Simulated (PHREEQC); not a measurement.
PHREEQC input (ion-association model, phreeqc.dat):

```
SOLUTION 1
  temp 25
  units mol/kgw
  pH 7 charge
  F 0.346
  Si 0.026
  P 0.17
  Cl 0.29
END
```

Output (species under 1e-10 mol/kgw left out):

```
Initial solution 1.

-----------------------------Solution composition------------------------------

	Elements           Molality       Moles

	Cl                2.900e-01   2.900e-01
	F                 3.460e-01   3.460e-01
	P                 1.700e-01   1.700e-01
	Si                2.600e-02   2.600e-02

----------------------------Description of solution----------------------------

                                       pH  =   0.568      Charge balance
                                       pe  =   4.000
    Specific Conductance (µS/cm,  25°C)  = 106671
                        Density (g/cm³)  =   1.01463
                               Volume (L)  =   1.01986
                        Activity of water  =   0.983
                 Ionic strength (mol/kgw)  =   3.756e-01
                       Mass of water (kg)  =   1.000e+00
                 Total alkalinity (eq/kg)  =  -8.060e-01
                       Temperature (°C)  =  25.00
                  Electrical balance (eq)  =   1.041e-16
 Percent error, 100*(Cat-|An|)/(Cat+|An|)  =   0.00
                               Iterations  =  16
                                  Total H  = 1.120544e+02
                                  Total O  = 5.618622e+01

----------------------------Distribution of species----------------------------

                                               Log       Log       Log    mole V
   Species          Molality    Activity  Molality  Activity     Gamma  cm³/mol

   H+              3.496e-01   2.707e-01    -0.456    -0.568    -0.111      0.00
   H2O             5.551e+01   9.826e-01     1.744    -0.008     0.000     18.07
Cl            2.900e-01
   Cl-             2.900e-01   1.942e-01    -0.538    -0.712    -0.174     18.61
F             3.460e-01
   HF              1.881e-01   2.051e-01    -0.726    -0.688     0.038     12.50
   SiF6-2          2.600e-02   6.192e-03    -1.585    -2.208    -0.623     44.77
   F-              7.708e-04   5.053e-04    -3.113    -3.296    -0.183     -0.77
   HF2-            5.444e-04   3.978e-04    -3.264    -3.400    -0.136     22.61
P             1.700e-01
   H3PO4           1.637e-01   1.785e-01    -0.786    -0.748     0.038     47.41
   H2PO4-          6.322e-03   4.478e-03    -2.199    -2.349    -0.150     34.18
   HPO4-2          4.313e-09   1.027e-09    -8.365    -8.988    -0.623      8.90
Si            2.600e-02
   SiF6-2          2.600e-02   6.192e-03    -1.585    -2.208    -0.623     44.77

------------------------------Saturation indices-------------------------------

  Phase               SI** log IAP   log K(298 K,   1 atm)

  Chalcedony       -6.80    -10.35   -3.55  SiO2
  H2(g)            -9.18    -12.29   -3.10  H2
  H2O(g)           -1.51     -0.01    1.50  H2O
  O2(g)           -64.93    -67.83   -2.89  O2
  Quartz           -6.37    -10.35   -3.98  SiO2
  SiO2(a)          -7.64    -10.35   -2.71  SiO2

**For a gas, SI = log10(fugacity). Fugacity = pressure * phi / 1 atm.
  For ideal gases, phi = 1.
```

This is a speciation only: nothing precipitates in the calculation. Species that the database lacks are ignored. SiF6-2 is the database's only silicon fluoride. Rows of some solids may be left out of the saturation table. The pe isn't typed and stays at its default of 4, so the indices of metals, sulfur and redox gases mean little. The printed conductance leaves out ions that have no diffusion coefficient in the database.
